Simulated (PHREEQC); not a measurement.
Predominance of Ag at 10 °C: total Ag 4e-05 mol/kgw, S(6) 0.0019, in an inert sodium salt; pH is set by adding NaOH or an inert acid, and the ionic strength runs from 0.11 to 0.23 mol/kgw over the map. No CO2 enters from the air. The second axis is pe, inside the stability field of water, with full redox equilibrium. Only these solids could form: Ag2O, Ag2SO4, Acanthite, AgMetal.  Each point names the form that holds most of the Ag.

The numbers come from PHREEQC with the ion-association model, wateq4f.dat.

Problem. Which form predominates at each of these points? (1) pH 8, pe -1 (Eh -0.06 V); (2) pH 6, pe 14 (Eh 0.79 V); (3) pH 1, pe 2 (Eh 0.11 V); (4) pH 11, pe 4 (Eh 0.22 V); (5) pH 6, pe 11 (Eh 0.62 V); (6) pH 2, pe 1 (Eh 0.06 V).

Solution. (1) AgMetal (solid); (2) Ag+; (3) Acanthite (solid); (4) AgMetal (solid); (5) Ag+; (6) Acanthite (solid).

Phases and species missing from the database can't appear, and slow reactions may keep a real system off this map. Away from 25 °C the constants follow the database's enthalpies or fits; those with neither stay at their 25 °C values.
